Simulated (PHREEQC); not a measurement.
A made-up water analysis in mg/kgw, 25 °C, pH 5.65, pe -0.1:

```csv
constituent,mg/kgw
Na,0.00282
K,1.72e-07
Ca,0.0226
Mg,0.000267
Cl,0.0103
S(6) as SO4,0.0189
Alkalinity as HCO3,0.0363
Ba,0.000247
Zn,1.15e-05
Fe(2),0.00196
```

Valence states are taken as typed.

The numbers come from PHREEQC with the ion-association model, wateq4f.dat.

```csv
quantity,before,after
ionic strength (mol/kgw),4.36e-6,1.07e-5
CO2 (mol/kgw),1.42e-5,2.32e-5
HCO3- (mol/kgw),2.83e-6,4.62e-6
CO3-2 (mol/kgw),5.98e-11,9.79e-11
CaSO4 (mol/kgw),2.17e-11,3.43e-10
SI of Barite (BaSO4),-5.49,-4.29
SI of Siderite (FeCO3),-6.80,-5.99
```

**Question.** Name the change that produced these shifts.
(A) all concentrations times 4 at the same typed pH
(B) pH from 5.65 to 6.15 at the same alkalinity
(C) Fe(2) from 0.00196 to 0.00098 mg/kgw
(D) pH from 5.65 to 5.5 at the same alkalinity
(E) temperature from 25 to 85 °C at the same typed pH

**Answer.** A, all concentrations times 4 at the same typed pH

This is a speciation only: nothing precipitates in the calculation.
